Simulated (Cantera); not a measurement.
A freely propagating, adiabatic, planar premixed flame of C₂H₄ : O₂ : N₂ = 1 : 2.14 : 7.71 (molar parts), equivalence ratio 1.4, unburnt at 525 K and 0.520 bar; mixture-averaged transport, grid criteria slope 0.08 and curve 0.16, no radiation.

Model: GRI-Mech 3.0 (53 species, 325 reactions), integrated in Cantera. GRI-Mech 3.0 was tuned for natural gas; its chemistry of ethylene as a main component is partial and can be far from experiment. Burning velocities carry a grid error of a few per cent, more on coarse grids.

Q: Predict: laminar burning velocity; thermal thickness; peak x(C₂H₆); peak x(CH₃); peak x(CH₂O).

A: 
```json
{
  "laminar_burning_velocity": "229 cm/s",
  "thermal_thickness": "0.414 mm",
  "peak x(C₂H₆)": "0.000452",
  "peak x(CH₃)": "0.00201",
  "peak x(CH₂O)": "0.00239"
}
```
